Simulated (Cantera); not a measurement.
An isothermal, constant-pressure homogeneous reactor starts with C2H6 : O2 : N2 = 0.01 : 0.013 : 1 (molar parts), equivalence ratio 2.7, at 1325 K and 9.87 atm. Integrator tolerance rtol = 1e-08.

Detailed kinetics in Cantera: GRI-Mech 3.0 (53 species, 325 reactions).

```tsv
quantity	before	after
x(C2H6) at 30.0 s	1.33e-6 (gas-phase equilibrium <1e-12)	1.46e-7 (gas-phase equilibrium <1e-12)
x(O2) at 30.0 s	<1e-12 (gas-phase equilibrium <1e-12)	<1e-12 (gas-phase equilibrium <1e-12)
x(C2H4) at 30.0 s	0.000301 (gas-phase equilibrium <1e-12)	6.25e-5 (gas-phase equilibrium <1e-12)
x(CH2) at 30.0 s	1.80e-12 (gas-phase equilibrium <1e-12)	7.33e-12 (gas-phase equilibrium <1e-12)
x(H2) at 30.0 s	0.0125 (gas-phase equilibrium 0.0244)	0.0146 (gas-phase equilibrium 0.0244)
x(CO) at 30.0 s	0.00997 (gas-phase equilibrium 0.0175)	0.0113 (gas-phase equilibrium 0.0175)
```

What was changed between the two runs?
A) N2 1 to 0.14 parts
B) O2 0.013 to 0.0055 parts
C) N2 1 to 1.9 parts
D) pressure from 9.87 atm to 0.987 atm

D, pressure from 9.87 atm to 0.987 atm
